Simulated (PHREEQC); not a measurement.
PHREEQC input (ion-association model, wateq4f.dat):

```
SOLUTION 1
  temp 25
  units mol/kgw
  pH 7 charge
  S(6) 0.0585
  Al 0.013
  N(-3) 0.031034
  C(4) 0.031
  Fe(3) 0.026
END
```

Output:

```
Initial solution 1.

-----------------------------Solution composition------------------------------

	Elements           Molality       Moles

	Al                1.300e-02   1.300e-02
	C(4)              3.100e-02   3.100e-02
	Fe(3)             2.600e-02   2.600e-02
	N(-3)             3.103e-02   3.103e-02
	S(6)              5.850e-02   5.850e-02

----------------------------Description of solution----------------------------

                                       pH  =   3.901      Charge balance
                                       pe  =   4.000
                        Activity of water  =   0.998
                 Ionic strength (mol/kgw)  =   1.869e-01
                       Mass of water (kg)  =   1.000e+00
                 Total alkalinity (eq/kg)  =  -2.097e-02
                       Total CO2 (mol/kg)  =   3.100e-02
                       Temperature (°C)  =  25.00
                  Electrical balance (eq)  =   9.377e-12
 Percent error, 100*(Cat-|An|)/(Cat+|An|)  =   0.00
                               Iterations  =  11
                                  Total H  = 1.111683e+02
                                  Total O  = 5.583359e+01

----------------------------Distribution of species----------------------------

                                               Log       Log       Log    mole V
   Species          Molality    Activity  Molality  Activity     Gamma  cm³/mol

   H+              1.569e-04   1.255e-04    -3.804    -3.901    -0.097      0.00
   OH-             1.117e-10   7.957e-11    -9.952   -10.099    -0.147     (0)
   H2O             5.551e+01   9.979e-01     1.744    -0.001     0.000     18.07
Al            1.300e-02
   AlSO4+          8.607e-03   6.314e-03    -2.065    -2.200    -0.135     (0)
   Al(SO4)2-       3.000e-03   2.201e-03    -2.523    -2.657    -0.135     (0)
   Al+3            1.346e-03   1.811e-04    -2.871    -3.742    -0.871     (0)
   AlOH+2          4.514e-05   1.430e-05    -4.345    -4.845    -0.499     (0)
   Al(OH)2+        1.188e-06   8.910e-07    -5.925    -6.050    -0.125     (0)
   AlHSO4+2        2.230e-07   7.029e-08    -6.652    -7.153    -0.501     (0)
   Al(OH)3         9.996e-10   1.044e-09    -9.000    -8.981     0.019     (0)
   Al(OH)4-        2.131e-11   1.563e-11   -10.671   -10.806    -0.135     (0)
C(4)          3.100e-02
   CO2             3.085e-02   3.220e-02    -1.511    -1.492     0.019     (0)
   HCO3-           1.518e-04   1.139e-04    -3.819    -3.944    -0.125     (0)
   CO3-2           1.342e-10   4.253e-11    -9.872   -10.371    -0.499     (0)
Fe(3)         2.600e-02
   Fe3(OH)4+5      5.542e-03   4.075e-06    -2.256    -5.390    -3.134     (0)
   Fe(OH)2+        2.282e-03   1.712e-03    -2.642    -2.766    -0.125     (0)
   FeOH+2          2.133e-03   6.505e-04    -2.671    -3.187    -0.516     (0)
   FeSO4+          2.062e-03   1.532e-03    -2.686    -2.815    -0.129     (0)
   Fe2(OH)2+4      1.153e-03   1.139e-05    -2.938    -4.943    -2.005     (0)
   Fe(SO4)2-       4.931e-04   3.695e-04    -3.307    -3.432    -0.125     (0)
   Fe+3            9.420e-05   1.268e-05    -4.026    -4.897    -0.871     (0)
   Fe(OH)3         1.680e-06   1.753e-06    -5.775    -5.756     0.019     (0)
   FeHSO4+2        1.634e-06   5.150e-07    -5.787    -6.288    -0.501     (0)
   Fe(OH)4-        1.694e-11   1.271e-11   -10.771   -10.896    -0.125     (0)
H(0)          2.137e-19
   H2              1.069e-19   1.116e-19   -18.971   -18.952     0.019     (0)
N(-3)         3.103e-02
   NH4+            2.715e-02   2.034e-02    -1.566    -1.692    -0.125     (0)
   NH4SO4-         3.887e-03   2.889e-03    -2.410    -2.539    -0.129     (0)
   NH3             9.234e-08   9.234e-08    -7.035    -7.035     0.000     (0)
O(0)          0.000e+00
   O2              0.000e+00   0.000e+00   -54.496   -54.477     0.019     (0)
S(6)          5.850e-02
   SO4-2           3.677e-02   1.102e-02    -1.434    -1.958    -0.523     (0)
   AlSO4+          8.607e-03   6.314e-03    -2.065    -2.200    -0.135     (0)
   NH4SO4-         3.887e-03   2.889e-03    -2.410    -2.539    -0.129     (0)
   Al(SO4)2-       3.000e-03   2.201e-03    -2.523    -2.657    -0.135     (0)
   FeSO4+          2.062e-03   1.532e-03    -2.686    -2.815    -0.129     (0)
   Fe(SO4)2-       4.931e-04   3.695e-04    -3.307    -3.432    -0.125     (0)
   HSO4-           1.834e-04   1.345e-04    -3.737    -3.871    -0.135     (0)
   FeHSO4+2        1.634e-06   5.150e-07    -5.787    -6.288    -0.501     (0)
   AlHSO4+2        2.230e-07   7.029e-08    -6.652    -7.153    -0.501     (0)

------------------------------Saturation indices-------------------------------

  Phase               SI** log IAP   log K(298 K,   1 atm)

  Al(OH)3(a)       -2.84      7.96   10.80  Al(OH)3
  Basaluminite     -0.62     22.08   22.70  Al4(OH)10SO4
  Boehmite         -0.62      7.96    8.58  AlOOH
  CO2(g)           -0.02     -1.49   -1.47  CO2
  Diaspore          1.08      7.96    6.88  AlOOH
  Fe(OH)3(a)        1.91      6.80    4.89  Fe(OH)3
  Gibbsite         -0.15      7.96    8.11  Al(OH)3
  Goethite          7.80      6.80   -1.00  FeOOH
  H2(g)           -15.80    -18.95   -3.15  H2
  H2O(g)           -1.51     -0.00    1.51  H2O
  Hematite         17.62     13.61   -4.01  Fe2O3
  JarositeH         6.28      0.89   -5.39  (H3O)Fe3(SO4)2(OH)6
  Jurbanite         1.43     -1.80   -3.23  AlOHSO4
  Maghemite         7.22     13.61    6.39  Fe2O3
  NH3(g)           -8.80     -7.03    1.77  NH3
  O2(g)           -51.58    -54.48   -2.89  O2

**For a gas, SI = log10(fugacity). Fugacity = pressure * phi / 1 atm.
  For ideal gases, phi = 1.
```

No solid was allowed to form. The solution is supersaturated, for example in Fe(OH)3(a), Hematite (slow to form), so a real one may precipitate; this is no full list. Complexes and solids missing from the database can't appear. Carbamate, which ammonia and carbonate form, is missing from the database. Rows of some solids may be left out of the saturation table. The pe isn't typed and stays at its default of 4, so the indices of metals, sulfur and redox gases mean little.
